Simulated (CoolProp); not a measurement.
The fluid at 298.15 K and 0.0637 MPa is compressed adiabatically to 0.47 MPa with isentropic efficiency 0.7. The same conditions are run with several fluids, on thermodynamics alone (safety and materials aside).

Computed with CoolProp (reference Helmholtz-energy equation of state of each fluid (trans-2-butene: Lemmon 2005; neopentane: Lemmon 2006; R507A: Lemmon 2003; R1234ze(E): Thol 2016; nitrogen: Span 2000)). Blends and air are pseudo-pure fits.

| fluid | work (kJ/kg) | final temperature (K) | final density (kg/m³) |
|---|---|---|---|
| trans-2-butene | 133 | 381.0 | 8.88 |
| neopentane | 99.3 | 358.4 | 12.6 |
| R507A | 77.2 | 383.9 | 15.0 |
| R1234ze(E) | 65.3 | 372.4 | 18.3 |
| nitrogen | 341 | 621.3 | 2.54 |
